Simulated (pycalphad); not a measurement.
CALPHAD calculation (pycalphad, COST 507 light-alloy database (1999)), 1 atm. The data set is of 1999 and partly superseded. Amounts are mole fractions of atoms.

Task: Give the equilibrium state of Al-5.099N (wt.%) at 2500 K.

Result: liquid, fraction 0.815, with 0.08 N wt.%; ALN, fraction 0.185, with 34.2 N wt.%.

Task: Give the equilibrium state of Al-5.099N (wt.%) at 700 K.

Result: 
```
T = 700.00 K, P = 101325 Pa, N = 1 mol of atoms
G = -52031 J/mol, H = -19521 J/mol, S = 46.44 J/(mol K)  (SER reference)
chemical potentials (J/mol): Al -24872, N -314411
phase             fraction      x(Al)       x(N)
FCC_A1              0.8124     1.0000      1e-14
ALN                 0.1876     0.5000     0.5000
```

Database names, with the compositions (at.%) that they take in these runs: ALN: Al 50 N 50. FCC_A1 is fcc.
